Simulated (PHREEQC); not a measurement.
NaOH is added in steps, without added water, to 1 kg of water holding 0.0027 mol NH4HF2, 8.1e-05 mol (NH4)2SiF6, 0.035 mol H3PO4 and 0.11 mol HCl, at 73 °C. Oxygen alone is held at its pressure in air (log pO2 = -0.68). No CO2 enters from the air. No solid was allowed to form.

Base run: PHREEQC, ion-association model, phreeqc.dat. Each further column changes one thing. The table gives F- (mol/kgw).

```tsv
NaOH added (mol)	base	Debye-Hückel limiting law	all activity coefficients set to 1	Davies equation for every ion	database wateq4f.dat
0	2.43e-5	3.31e-5	(withheld)	2.52e-5	2.42e-5
0.025	3.13e-5	4.25e-5	1.83e-5	3.24e-5	3.11e-5
0.05	4.36e-5	5.88e-5	2.57e-5	(withheld)	4.34e-5
0.0625	5.40e-5	7.24e-5	3.22e-5	5.57e-5	5.38e-5
0.0875	9.80e-5	0.000127	6.14e-5	0.000100	9.75e-5
0.1125	0.000267	0.000313	0.000199	0.000267	0.000266
0.1375	0.00158	0.00163	0.00144	0.00155	0.00157
0.15	0.00558	0.00562	(withheld)	0.00557	0.00558
0.175	0.00560	0.00569	0.00535	(withheld)	0.00560
0.2	0.00558	0.00569	0.00529	0.00556	0.00558
```

Problem. Some entries are withheld; supply them.

Solution. 
- 0, all activity coefficients set to 1: 1.41e-5
- 0.05, Davies equation for every ion: 4.51e-5
- 0.15, all activity coefficients set to 1: 0.00537
- 0.175, Davies equation for every ion: 0.00559

Constants without temperature data keep their 25 °C values here. SiF6-2 is the database's only silicon fluoride. H3PO4, which wateq4f.dat lacks, is added to it with the constant of phreeqc.dat. phreeqc.dat and wateq4f.dat share most of their constants, so their agreement is no independent check.
